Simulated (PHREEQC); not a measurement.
PHREEQC input (ion-association model, phreeqc.dat):

```
SOLUTION 1
  temp 32
  units mol/kgw
  pH 7 charge
  F 0.13
  Na 0.00017
END
```

Output:

```
Initial solution 1.

-----------------------------Solution composition------------------------------

	Elements           Molality       Moles

	F                 1.300e-01   1.300e-01
	Na                1.700e-04   1.700e-04

----------------------------Description of solution----------------------------

                                       pH  =   2.001      Charge balance
                                       pe  =   4.000
    Specific Conductance (µS/cm,  32°C)  = 4603
                        Density (g/cm³)  =   0.99608
                               Volume (L)  =   1.00655
                        Activity of water  =   0.998
                 Ionic strength (mol/kgw)  =   1.114e-02
                       Mass of water (kg)  =   1.000e+00
                 Total alkalinity (eq/kg)  =  -1.298e-01
                       Temperature (°C)  =  32.00
                  Electrical balance (eq)  =  -1.984e-16
 Percent error, 100*(Cat-|An|)/(Cat+|An|)  =  -0.00
                               Iterations  =   9
                                  Total H  = 1.111423e+02
                                  Total O  = 5.550622e+01

----------------------------Distribution of species----------------------------

                                               Log       Log       Log    mole V
   Species          Molality    Activity  Molality  Activity     Gamma  cm³/mol

   H+              1.097e-02   9.973e-03    -1.960    -2.001    -0.042      0.00
   OH-             1.896e-12   1.695e-12   -11.722   -11.771    -0.049     -3.82
   H2O             5.551e+01   9.977e-01     1.744    -0.001     0.000     18.11
F             1.300e-01
   HF              1.153e-01   1.156e-01    -0.938    -0.937     0.001     12.79
   F-              7.608e-03   6.803e-03    -2.119    -2.167    -0.049     -1.21
   HF2-            3.534e-03   3.167e-03    -2.452    -2.499    -0.048     22.40
   NaF             5.939e-07   5.954e-07    -6.226    -6.225     0.001      7.50
H(0)          1.312e-15
   H2              6.561e-16   6.577e-16   -15.183   -15.182     0.001     28.60
Na            1.700e-04
   Na+             1.694e-04   1.521e-04    -3.771    -3.818    -0.047     -1.04
   NaF             5.939e-07   5.954e-07    -6.226    -6.225     0.001      7.50
   NaOH            2.572e-26   2.579e-26   -25.590   -25.589     0.001     (0)
O(0)          0.000e+00
   O2              0.000e+00   0.000e+00   -59.812   -59.811     0.001     30.91

------------------------------Saturation indices-------------------------------

  Phase               SI** log IAP   log K(305 K,   1 atm)

  H2(g)           -12.07    -15.18   -3.12  H2
  H2O(g)           -1.33     -0.00    1.33  H2O
  O2(g)           -56.87    -59.81   -2.94  O2

**For a gas, SI = log10(fugacity). Fugacity = pressure * phi / 1 atm.
  For ideal gases, phi = 1.
```

This is a speciation only: nothing precipitates in the calculation. Rows of some solids may be left out of the saturation table. The pe isn't typed and stays at its default of 4, so the indices of metals, sulfur and redox gases mean little. The printed conductance leaves out ions that have no diffusion coefficient in the database. Solids whose constants lack an enthalpy keep their 25 °C log K in the table.
